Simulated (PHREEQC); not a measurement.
Make-up at 25 °C: 0.0049 mol/kgw MgSO4, 0.00023 mol/kgw H3BO3 and 0.011 mol/kgw MgCl2. Closed to the air; pH follows from the charge balance.

Equilibrium calculation in PHREEQC: Pitzer model, pitzer.dat.

Question: Give the saturation index SI = log(IAP/K) of Hexahydrite (MgSO4:6H2O), Boric_acid,s (B(OH)3), Epsomite (MgSO4:7H2O), Kieserite (MgSO4:H2O), before anything precipitates. Which could form?

Answer: Hexahydrite -3.36; Boric_acid,s -3.61; Epsomite -3.08; Kieserite -4.66. All of them are undersaturated. (pH 6.39.)
